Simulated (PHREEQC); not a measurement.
Part of a PHREEQC output (ion-association model, wateq4f.dat) (species under 1e-09 mol/kgw left out):

```
Initial solution 1.

-----------------------------Solution composition------------------------------

	Elements           Molality       Moles

	Cl                1.380e-02   1.380e-02
	Cu(2)             9.100e-03   9.100e-03
	S(6)              7.220e-02   7.220e-02

----------------------------Description of solution----------------------------

                                       pH  =   1.180      Charge balance
                                       pe  =   4.000
                        Activity of water  =   0.997
                 Ionic strength (mol/kgw)  =   1.125e-01
                       Mass of water (kg)  =   1.000e+00
                 Total alkalinity (eq/kg)  =  -1.400e-01
                       Temperature (°C)  =  50.00
                  Electrical balance (eq)  =  -4.079e-10
 Percent error, 100*(Cat-|An|)/(Cat+|An|)  =  -0.00
                               Iterations  =   8
                                  Total H  = 1.111524e+02
                                  Total O  = 5.579502e+01

----------------------------Distribution of species----------------------------

                                               Log       Log       Log    mole V
   Species          Molality    Activity  Molality  Activity     Gamma  cm³/mol

   H+              8.119e-02   6.608e-02    -1.090    -1.180    -0.089      0.00
   H2O             5.551e+01   9.970e-01     1.744    -0.001     0.000     18.23
Cl            1.380e-02
   Cl-             1.352e-02   1.009e-02    -1.869    -1.996    -0.127     (0)
   CuCl+           2.751e-04   2.068e-04    -3.560    -3.684    -0.124     (0)
   CuCl2           1.401e-06   1.438e-06    -5.854    -5.842     0.011     (0)
Cu(2)         9.100e-03
   Cu+2            6.620e-03   2.462e-03    -2.179    -2.609    -0.430     (0)
   CuSO4           2.203e-03   2.261e-03    -2.657    -2.646     0.011     (0)
   CuCl+           2.751e-04   2.068e-04    -3.560    -3.684    -0.124     (0)
   CuCl2           1.401e-06   1.438e-06    -5.854    -5.842     0.011     (0)
S(6)          7.220e-02
   HSO4-           5.881e-02   4.468e-02    -1.231    -1.350    -0.119     (0)
   SO4-2           1.119e-02   3.836e-03    -1.951    -2.416    -0.465     (0)
   CuSO4           2.203e-03   2.261e-03    -2.657    -2.646     0.011     (0)

------------------------------Saturation indices-------------------------------

  Phase               SI** log IAP   log K(323 K,   1 atm)

  Antlerite       -13.82     -5.53    8.29  Cu3(OH)4SO4
  Atacamite        -9.96     -3.68    6.28  Cu2(OH)3Cl
  Brochantite     -21.12     -5.78   15.34  Cu4(OH)6SO4
  Chalcanthite     -2.47     -5.03   -2.56  CuSO4:5H2O
  Cu(OH)2          -8.03     -0.25    7.78  Cu(OH)2
  CuOCuSO4        -14.79     -5.27    9.51  CuO:CuSO4
  CuSO4            -7.01     -5.02    1.98  CuSO4
  H2(g)           -10.36    -13.61   -3.25  H2
  H2O(g)           -0.91     -0.00    0.91  H2O
  Langite         -20.32     -5.78   14.54  Cu4(OH)6SO4:H2O
  Melanothallite   -9.63     -6.60    3.03  CuCl2
  O2(g)           -54.69    -57.72   -3.03  O2
  Tenorite         -7.01     -0.25    6.76  CuO

**For a gas, SI = log10(fugacity). Fugacity = pressure * phi / 1 atm.
  For ideal gases, phi = 1.
```

Task: What share of the Cl does its main species hold, and what mean charge does dissolved Cl carry?

Result: Cl- holds 98 % of the Cl; over all its species the charge per Cl is -0.96.

Precipitation was switched off in this run. Constants without temperature data keep their 25 °C values here. Rows of some solids may be left out of the saturation table. The pe isn't typed and stays at its default of 4, so the indices of metals, sulfur and redox gases mean little. Solids whose constants lack an enthalpy keep their 25 °C log K in the table.
